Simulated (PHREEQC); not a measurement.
Part of a PHREEQC output (ion-association model, wateq4f.dat) (species under 1e-09 mol/kgw left out):

```
Initial solution 1.

-----------------------------Solution composition------------------------------

	Elements           Molality       Moles

	B                 8.100e-02   8.100e-02
	F                 3.465e-01   3.465e-01
	N(5)              3.300e-01   3.300e-01
	Si                8.800e-05   8.800e-05

----------------------------Description of solution----------------------------

                                       pH  =   0.496      Charge balance
                                       pe  =   4.000
                        Activity of water  =   0.986
                 Ionic strength (mol/kgw)  =   4.111e-01
                       Mass of water (kg)  =   1.000e+00
                 Total alkalinity (eq/kg)  =  -6.765e-01
                       Temperature (°C)  =   2.30
                  Electrical balance (eq)  =   2.506e-11
 Percent error, 100*(Cat-|An|)/(Cat+|An|)  =   0.00
                               Iterations  =  16
                                  Total H  = 1.114493e+02
                                  Total O  = 5.649804e+01

----------------------------Distribution of species----------------------------

                                               Log       Log       Log    mole V
   Species          Molality    Activity  Molality  Activity     Gamma  cm³/mol

   H+              4.110e-01   3.192e-01    -0.386    -0.496    -0.110      0.00
   H2O             5.551e+01   9.857e-01     1.744    -0.006     0.000     18.02
B             8.100e-02
   BF4-            7.979e-02   4.947e-02    -1.098    -1.306    -0.208     (0)
   BF3OH-          8.944e-04   5.546e-04    -3.048    -3.256    -0.208     (0)
   H3BO3           2.928e-04   3.218e-04    -3.533    -3.492     0.041     (0)
   BF2(OH)2-       2.454e-05   1.522e-05    -4.610    -4.818    -0.208     (0)
   BF(OH)3-        1.046e-08   6.485e-09    -7.980    -8.188    -0.208     (0)
F             3.465e-01
   BF4-            7.979e-02   4.947e-02    -1.098    -1.306    -0.208     (0)
   HF              1.934e-02   2.127e-02    -1.713    -1.672     0.041     (0)
   H2F2            2.329e-03   2.560e-03    -2.633    -2.592     0.041     (0)
   BF3OH-          8.944e-04   5.546e-04    -3.048    -3.256    -0.208     (0)
   F-              9.969e-05   6.548e-05    -4.001    -4.184    -0.183     (0)
   SiF6-2          8.800e-05   2.118e-05    -4.056    -4.674    -0.618     (0)
   BF2(OH)2-       2.454e-05   1.522e-05    -4.610    -4.818    -0.208     (0)
   HF2-            6.367e-06   4.182e-06    -5.196    -5.379    -0.183     (0)
   BF(OH)3-        1.046e-08   6.485e-09    -7.980    -8.188    -0.208     (0)
N(5)          3.300e-01
   NO3-            3.300e-01   2.110e-01    -0.481    -0.676    -0.194     (0)
Si            8.800e-05
   SiF6-2          8.800e-05   2.118e-05    -4.056    -4.674    -0.618     (0)
   H4SiO4          1.531e-09   1.683e-09    -8.815    -8.774     0.041     (0)

------------------------------Saturation indices-------------------------------

  Phase               SI** log IAP   log K(275 K,   1 atm)

  Chalcedony       -4.92     -8.76   -3.84  SiO2
  Cristobalite     -4.84     -8.76   -3.92  SiO2
  H2(g)            -8.99    -12.04   -3.04  H2
  H2O(g)           -2.15     -0.01    2.15  H2O
  O2(g)           -73.57    -76.25   -2.69  O2
  Quartz           -4.42     -8.76   -4.34  SiO2
  Silicagel        -5.48     -8.76   -3.29  SiO2
  SiO2(a)          -5.85     -8.76   -2.91  SiO2

**For a gas, SI = log10(fugacity). Fugacity = pressure * phi / 1 atm.
  For ideal gases, phi = 1.
```

What share of the B does its main species hold, and what mean charge does dissolved B carry?

BF4- holds 99 % of the B; over all its species the charge per B is -1.00.

Precipitation was switched off in this run. Species that the database lacks are ignored. Away from 25 °C the constants follow the database's enthalpies or fits; those with neither stay at their 25 °C values. SiF6-2 is the database's only silicon fluoride. Real BF4- forms and hydrolyses slowly; the run takes it at equilibrium. Rows of some solids may be left out of the saturation table. The pe isn't typed and stays at its default of 4, so the indices of metals, sulfur and redox gases mean little. Solids whose constants lack an enthalpy keep their 25 °C log K in the table.
